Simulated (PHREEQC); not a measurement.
Part of a PHREEQC output (ion-association model, phreeqc.dat) (species under 1e-09 mol/kgw left out):

```
Initial solution 1.

-----------------------------Solution composition------------------------------

	Elements           Molality       Moles

	C(4)              3.900e-03   3.900e-03  Equilibrium with CO2(g)
	K                 7.300e-03   7.300e-03
	N(5)              7.300e-03   7.300e-03
	S(6)              4.000e-03   4.000e-03

----------------------------Description of solution----------------------------

                                       pH  =   2.207      Charge balance
                                       pe  =   4.000
    Specific Conductance (µS/cm,  20°C)  = 3214
                        Density (g/cm³)  =   0.99901
                               Volume (L)  =   1.00230
                        Activity of water  =   1.000
                 Ionic strength (mol/kgw)  =   1.701e-02
                       Mass of water (kg)  =   1.000e+00
                 Total alkalinity (eq/kg)  =  -8.000e-03
                       Total CO2 (mol/kg)  =   3.900e-03
                       Temperature (°C)  =  20.00
                  Electrical balance (eq)  =   9.604e-12
 Percent error, 100*(Cat-|An|)/(Cat+|An|)  =   0.00
                               Iterations  =  10
                                  Total H  = 1.110204e+02
                                  Total O  = 5.555192e+01

----------------------------Distribution of species----------------------------

                                               Log       Log       Log    mole V
   Species          Molality    Activity  Molality  Activity     Gamma  cm³/mol

   H+              6.934e-03   6.214e-03    -2.159    -2.207    -0.048      0.00
   H2O             5.551e+01   9.995e-01     1.744    -0.000     0.000     18.05
C(4)          3.900e-03
   CO2             3.899e-03   3.914e-03    -2.409    -2.407     0.002     34.19
   HCO3-           2.957e-07   2.614e-07    -6.529    -6.583    -0.054     24.41
   (CO2)2          2.364e-07   2.373e-07    -6.626    -6.625     0.002     68.37
K             7.300e-03
   K+              7.220e-03   6.331e-03    -2.141    -2.199    -0.057      8.92
   KSO4-           7.955e-05   7.032e-05    -4.099    -4.153    -0.054     34.05
N(5)          7.300e-03
   NO3-            7.300e-03   6.381e-03    -2.137    -2.195    -0.058     29.07
S(6)          4.000e-03
   SO4-2           2.854e-03   1.727e-03    -2.545    -2.763    -0.218     14.15
   HSO4-           1.066e-03   9.378e-04    -2.972    -3.028    -0.056     40.00
   KSO4-           7.955e-05   7.032e-05    -4.099    -4.153    -0.054     34.05

------------------------------Saturation indices-------------------------------

  Phase               SI** log IAP   log K(293 K,   1 atm)

  CO2(g)           -1.00     -2.41   -1.41  CO2	 Pressure   0.1 atm, phi 0.999
  H2(g)           -12.45    -15.54   -3.09  H2
  H2O(g)           -1.63     -0.00    1.63  H2O
  O2(g)           -60.08    -62.94   -2.85  O2

**For a gas, SI = log10(fugacity). Fugacity = pressure * phi / 1 atm.
  For ideal gases, phi = 1.
```

Q: What share of the K does its main species hold, and what mean charge does dissolved K carry?

A: K+ holds 99 % of the K; over all its species the charge per K is 0.98.

This is a speciation only: nothing precipitates in the calculation. Complexes and solids missing from the database can't appear. Rows of some solids may be left out of the saturation table. The pe isn't typed and stays at its default of 4, so the indices of metals, sulfur and redox gases mean little.
